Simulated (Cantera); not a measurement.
**Formation from one mole of N2**

Cantera with NASA thermochemical tables; ideal gases at 1 bar, condensed phases pure. Values are per mole of reaction as written; species without (g) are pure solids or liquids, kept so even where they would boil at 1 bar.

2 Cr + N2(g) → 2 CrN

```
T (K)  ΔH° (kJ)  ΔS° (J/K)  ΔG° (kJ)  log10 K
-----  --------  ---------  --------  -------
698      -227.7     -149.1    -123.6     9.25
798      -226.3     -147.2    -108.8     7.12
898      -225.1     -145.8     -94.2     5.48
998      -224.0     -144.6     -79.7     4.17
1098     -223.1     -143.8     -65.2     3.10
1198     -222.5     -143.3     -50.9     2.22
1298     -222.2     -143.0     -36.6     1.47
1398     -222.2     -143.0     -22.3     0.83
1498     -222.5     -143.2      -8.0     0.28
1598     -223.0     -143.6       6.4    -0.21
1698     -224.0     -144.1      20.7    -0.64
```

2 B + N2(g) → 2 BN

| T (K) | ΔH° (kJ) | ΔS° (J/K) | ΔG° (kJ) | log10 K |
|---|---|---|---|---|
| 698 | -503.8 | -178.6 | -379.1 | 28.37 |
| 798 | -503.6 | -178.4 | -361.2 | 23.64 |
| 898 | -503.2 | -177.9 | -343.4 | 19.98 |
| 998 | -502.7 | -177.4 | -325.6 | 17.04 |
| 1098 | -502.1 | -176.8 | -307.9 | 14.65 |
| 1198 | -501.4 | -176.2 | -290.3 | 12.66 |
| 1298 | -500.7 | -175.7 | -272.7 | 10.97 |
| 1398 | -500.0 | -175.1 | -255.1 | 9.53 |
| 1498 | -499.3 | -174.7 | -237.7 | 8.29 |
| 1598 | -498.6 | -174.2 | -220.2 | 7.20 |
| 1698 | -498.0 | -173.9 | -202.8 | 6.24 |

4 Cr + N2(g) → 2 Cr2N

| T (K) | ΔH° (kJ) | ΔS° (J/K) | ΔG° (kJ) | log10 K |
|---|---|---|---|---|
| 698 | -244.4 | -142.6 | -144.9 | 10.84 |
| 798 | -242.4 | -139.9 | -130.8 | 8.56 |
| 898 | -240.3 | -137.4 | -116.9 | 6.80 |
| 998 | -238.2 | -135.2 | -103.3 | 5.40 |
| 1098 | -236.2 | -133.3 | -89.8 | 4.27 |
| 1198 | -234.3 | -131.6 | -76.6 | 3.34 |
| 1298 | -232.7 | -130.3 | -63.5 | 2.56 |
| 1398 | -231.3 | -129.3 | -50.5 | 1.89 |
| 1498 | -230.2 | -128.6 | -37.6 | 1.31 |
| 1598 | -229.5 | -128.1 | -24.8 | 0.81 |
| 1698 | -229.1 | -127.8 | -12.0 | 0.37 |

2 Al + N2(g) → 2 AlN

```
T (K)  ΔH° (kJ)  ΔS° (J/K)  ΔG° (kJ)  log10 K  condensed phases
-----  --------  ---------  --------  -------  ----------------
698      -637.5     -212.4    -489.3    36.61     Al(s), AlN(s)
798      -637.4     -212.2    -468.1    30.64     Al(s), AlN(s)
898      -637.6     -212.4    -446.8    25.99     Al(s), AlN(s)
998      -659.0     -235.4    -424.1    22.20     Al(l), AlN(s)
1098     -658.9     -235.3    -400.6    19.06     Al(l), AlN(s)
1198     -658.7     -235.1    -377.0    16.44     Al(l), AlN(s)
1298     -658.5     -235.0    -353.5    14.23     Al(l), AlN(s)
1398     -658.3     -234.8    -330.0    12.33     Al(l), AlN(s)
1498     -658.0     -234.6    -306.6    10.69     Al(l), AlN(s)
1598     -657.7     -234.4    -283.1     9.25     Al(l), AlN(s)
1698     -657.4     -234.2    -259.7     7.99     Al(l), AlN(s)
```
